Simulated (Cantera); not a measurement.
Standard-state values (1 bar) from the NASA 1993 polynomials, evaluated with Cantera. Values are per mole of reaction as written; species without (g) are pure solids or liquids, kept so even where they would boil at 1 bar.

2 Mg + O2(g) = 2 MgO

| T (K) | ΔH° (kJ) | ΔS° (J/K) | ΔG° (kJ) | log10 K |
|---|---|---|---|---|
| 1098 | -1216.9 | -230.7 | -963.6 | 45.84 |
| 1173 | ___ | ___ | ___ | ___ |
| 1248 | ___ | ___ | ___ | ___ |
| 1323 | -1216.8 | -230.7 | -911.6 | 35.99 |
| 1398 | -1216.7 | -230.6 | -894.4 | 33.42 |
| 1473 | ___ | ___ | ___ | ___ |
| 1548 | ___ | ___ | ___ | ___ |
| 1623 | -1216.2 | -230.2 | -842.5 | 27.11 |
| 1698 | -1215.9 | -230.1 | -825.2 | 25.39 |

Some entries are withheld; supply them.


- 1173, ΔH° (kJ): -1216.9
- 1173, ΔS° (J/K): -230.7
- 1173, ΔG° (kJ): -946.3
- 1173, log10 K: 42.14
- 1248, ΔH° (kJ): -1216.9
- 1248, ΔS° (J/K): -230.7
- 1248, ΔG° (kJ): -928.9
- 1248, log10 K: 38.88
- 1473, ΔH° (kJ): -1216.5
- 1473, ΔS° (J/K): -230.5
- 1473, ΔG° (kJ): -877.1
- 1473, log10 K: 31.10
- 1548, ΔH° (kJ): -1216.4
- 1548, ΔS° (J/K): -230.4
- 1548, ΔG° (kJ): -859.8
- 1548, log10 K: 29.01
